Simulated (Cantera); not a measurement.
Standard-state values (1 bar) from the NASA 1993 polynomials, evaluated with Cantera. Values are per mole of reaction as written; species without (g) are pure solids or liquids, kept so even where they would boil at 1 bar. TiO: taken at fixed stoichiometry.

4 Ti + 2 C + 6 OH(g) → C2H6(g) + 2 Ti2O3

| T (K) | ΔH° (kJ) | ΔS° (J/K) | ΔG° (kJ) | log10 K | condensed phases |
|---|---|---|---|---|---|
| 898 | -3343.0 | -828.3 | -2599.1 | 151.18 | Ti(α), C(graphite), Ti2O3(s) |
| 948 | -3340.1 | -825.3 | -2557.8 | 140.93 | Ti(α), C(graphite), Ti2O3(s) |
| 998 | -3337.2 | -822.3 | -2516.6 | 131.71 | Ti(α), C(graphite), Ti2O3(s) |
| 1048 | ? | ? | ? | ? | Ti(α), C(graphite), Ti2O3(s) |
| 1098 | -3332.4 | -817.7 | -2434.6 | 115.82 | Ti(α), C(graphite), Ti2O3(s) |
| 1148 | -3331.1 | -816.5 | -2393.8 | 108.92 | Ti(α), C(graphite), Ti2O3(s) |
| 1198 | -3342.8 | -826.7 | -2352.5 | 102.57 | Ti(β), C(graphite), Ti2O3(s) |
| 1248 | -3338.8 | -823.4 | -2311.2 | 96.73 | Ti(β), C(graphite), Ti2O3(s) |
| 1298 | ? | ? | ? | ? | Ti(β), C(graphite), Ti2O3(s) |
| 1348 | ? | ? | ? | ? | Ti(β), C(graphite), Ti2O3(s) |
| 1398 | -3327.3 | -814.7 | -2188.4 | 81.76 | Ti(β), C(graphite), Ti2O3(s) |

Q: Complete the blanks.

A: 
- 1048, ΔH° (kJ): -3334.5
- 1048, ΔS° (J/K): -819.6
- 1048, ΔG° (kJ): -2475.6
- 1048, log10 K: 123.39
- 1298, ΔH° (kJ): -3334.9
- 1298, ΔS° (J/K): -820.3
- 1298, ΔG° (kJ): -2270.1
- 1298, log10 K: 91.35
- 1348, ΔH° (kJ): -3331.1
- 1348, ΔS° (J/K): -817.4
- 1348, ΔG° (kJ): -2229.2
- 1348, log10 K: 86.38
